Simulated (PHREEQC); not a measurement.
Part of a PHREEQC output (ion-association model, phreeqc.dat) (species under 1e-09 mol/kgw left out):

```
Initial solution 1.

-----------------------------Solution composition------------------------------

	Elements           Molality       Moles

	Cl                1.600e-01   1.600e-01
	Na                4.600e-02   4.600e-02
	P                 4.600e-02   4.600e-02

----------------------------Description of solution----------------------------

                                       pH  =   1.038      Charge balance
                                       pe  =   4.000
    Specific Conductance (µS/cm,  85°C)  = 115571
                        Density (g/cm³)  =   0.97481
                               Volume (L)  =   1.03749
                        Activity of water  =   0.994
                 Ionic strength (mol/kgw)  =   1.625e-01
                       Mass of water (kg)  =   1.000e+00
                 Total alkalinity (eq/kg)  =  -1.600e-01
                       Temperature (°C)  =  85.00
                  Electrical balance (eq)  =   6.716e-13
 Percent error, 100*(Cat-|An|)/(Cat+|An|)  =   0.00
                               Iterations  =  11
                                  Total H  = 1.112644e+02
                                  Total O  = 5.569022e+01

----------------------------Distribution of species----------------------------

                                               Log       Log       Log    mole V
   Species          Molality    Activity  Molality  Activity     Gamma  cm³/mol

   H+              1.165e-01   9.160e-02    -0.934    -1.038    -0.104      0.00
   H2O             5.551e+01   9.937e-01     1.744    -0.003     0.000     18.60
Cl            1.600e-01
   Cl-             1.600e-01   1.125e-01    -0.796    -0.949    -0.153     17.71
Na            4.600e-02
   Na+             4.600e-02   3.361e-02    -1.337    -1.473    -0.136      0.62
P             4.600e-02
   H3PO4           4.349e-02   4.515e-02    -1.362    -1.345     0.016     49.16
   H2PO4-          2.513e-03   1.845e-03    -2.600    -2.734    -0.134     32.05
   HPO4-2          5.920e-09   1.655e-09    -8.228    -8.781    -0.554      4.63

------------------------------Saturation indices-------------------------------

  Phase               SI** log IAP   log K(358 K,   1 atm)

  H2(g)           -10.32    -13.44   -3.12  H2
  H2O(g)           -0.25     -0.00    0.25  H2O
  Halite           -4.03     -2.42    1.61  NaCl
  O2(g)           -46.27    -49.38   -3.11  O2

**For a gas, SI = log10(fugacity). Fugacity = pressure * phi / 1 atm.
  For ideal gases, phi = 1.
```

Question: What share of the P does its main species hold, and what mean charge does dissolved P carry?

Answer: H3PO4 holds 95 % of the P; over all its species the charge per P is -0.05.

Precipitation was switched off in this run. At this temperature some constants are extrapolated from 25 °C, and those without enthalpy data are left unchanged. Rows of some solids may be left out of the saturation table. The pe isn't typed and stays at its default of 4, so the indices of metals, sulfur and redox gases mean little. Solids whose constants lack an enthalpy keep their 25 °C log K in the table.
